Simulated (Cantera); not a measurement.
Standard-state values (1 bar) from the NASA 1993 polynomials, evaluated with Cantera. Values are per mole of reaction as written; species without (g) are pure solids or liquids, kept so even where they would boil at 1 bar. NbO: taken at fixed stoichiometry.

4 NbO₂ + 2 NH₃(g) = 4 NbO + 3 H₂(g) + 2 NO₂(g)

```tsv
T (K)	ΔH° (kJ)	ΔS° (J/K)	ΔG° (kJ)	log10 K
300	___	___	___	___
925	1654.7	448.1	1240.2	-70.04
975	1652.0	445.2	1217.9	-65.25
1025	1649.0	442.2	1195.7	-60.93
1075	1645.7	439.1	1173.7	-57.03
1125	1628.1	423.0	1152.3	-53.50
1175	___	___	___	___
1225	___	___	___	___
1275	1619.5	415.7	1089.5	-44.63
1325	1617.8	414.4	1068.7	-42.13
1375	1616.1	413.1	1048.0	-39.81
```

**Question.** Complete the blanks.

**Answer.** 
- 300, ΔH° (kJ): 1661.5
- 300, ΔS° (J/K): 453.1
- 300, ΔG° (kJ): 1525.5
- 300, log10 K: -265.62
- 1175, ΔH° (kJ): 1624.2
- 1175, ΔS° (J/K): 419.6
- 1175, ΔG° (kJ): 1131.2
- 1175, log10 K: -50.29
- 1225, ΔH° (kJ): 1621.4
- 1225, ΔS° (J/K): 417.2
- 1225, ΔG° (kJ): 1110.3
- 1225, log10 K: -47.34
